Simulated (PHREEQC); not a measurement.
0.046 g of hydrous ferric oxide (600 m²/g; 0.2 weak and 0.005 strong sites per Fe, Dzombak-Morel constants, diffuse double layer) in 1 kg of water with 0.05 mol/kgw of an inert sodium salt and 0.002 mmol/kgw MgCl2 and 0.0025 mmol/kgw CdCl2, at 25 °C; the pH is set by adding NaOH or the inert anion's acid. Oxygen alone is held at its pressure in air (log pO2 = -0.68). CO2 from the air is kept out. Precipitation was switched off in this run.

The series has 17 steps of pH, from 3 to 11.

Equilibrium calculation in PHREEQC: ion-association model, wateq4f.dat.

### Question
Near which pH is half of the Mg sorbed, and on which side is more sorbed?

### Answer
Near pH 8.6, with more sorbed at higher pH.

### Question
Near which pH is half of the Cd sorbed, and on which side is more sorbed?

### Answer
Near pH 6.9, with more sorbed at higher pH.

Complexes and solids missing from the database can't appear. The oxide is taken as insoluble; below pH 4 it would dissolve.
